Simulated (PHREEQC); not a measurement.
Predominance of Fe at 25 °C: total Fe 9e-05 mol/kgw, in an inert sodium salt; pH is set by adding NaOH or an inert acid, and the ionic strength runs from 0.010 to 0.15 mol/kgw over the map. No CO2 enters from the air. The second axis is pe, inside the stability field of water, with full redox equilibrium. Only these solids could form: Goethite, Magnetite.  Each point names the form that holds most of the Fe.

Model: ion-association model, wateq4f.dat, run in PHREEQC.

### Question
Which form predominates at each of these points? (1) pH 11, pe -8 (Eh -0.47 V); (2) pH 7, pe -2 (Eh -0.12 V); (3) pH 8, pe 7 (Eh 0.41 V); (4) pH 1, pe 7 (Eh 0.41 V); (5) pH 3, pe 1 (Eh 0.06 V); (6) pH 5, pe 12 (Eh 0.71 V).

### Answer
(1) Magnetite (solid); (2) Magnetite (solid); (3) Goethite (solid); (4) Fe+2; (5) Fe+2; (6) Goethite (solid).

Phases and species missing from the database can't appear, and slow reactions may keep a real system off this map.  Solid Fe(OH)2 and iron metal are not in the database.
